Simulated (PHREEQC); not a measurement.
Solution (25 °C): 0.001 mol/kgw HF, 4.8e-05 mol/kgw H2SiF6 and 0.044 mol/kgw H2SO4. It is in equilibrium with CO2 at log p = -3.5 (atm). Otherwise closed; pH follows from the charge balance.

Equilibrium calculation in PHREEQC: ion-association model, phreeqc.dat.

Problem. Give the saturation index SI = log(IAP/K) of Chalcedony (SiO2), SiO2(a) (SiO2), Quartz (SiO2), before anything precipitates. Which could form?

Solution. Chalcedony -0.76; SiO2(a) -1.60; Quartz -0.33. All of them are undersaturated. (pH 1.32.)

SiF6-2 is the database's only silicon fluoride.
